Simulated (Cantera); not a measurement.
Charge: 1 mol NiS, a varied amount of H2, equilibrated at 7.43 Torr.

These are equilibrium values from Cantera (NASA tables, ideal gas, pure condensed phases), not measurements of a reactor. Candidate condensed phases: Ni, NiS, NiS2, Ni3S2, Ni3S4, S; 9 gas species. Metal and sulfide melt together well below either melting point, which pure phases cannot show. Mutual solubility and eutectic melting of coexisting phases are not modelled. The numbers say what is thermodynamically allowed, not how fast it happens.

Q: What condenses at these points (T in °C, n(H2) in mol): (1452, 15); (952, 25); (1152, 77); (652, 31); (1052, 110); (652, 140)?

A: 
```
T (°C)  n(H2) in mol  condensed phases  Ni condensed (%)
------  ------------  ----------------  ----------------
1452              15        Ni + Ni3S2              99.0
952               25             Ni3S2             100.0
1152              77        Ni + Ni3S2             100.0
652               31             Ni3S2             100.0
1052             110                Ni             100.0
652              140             Ni3S2             100.0
```
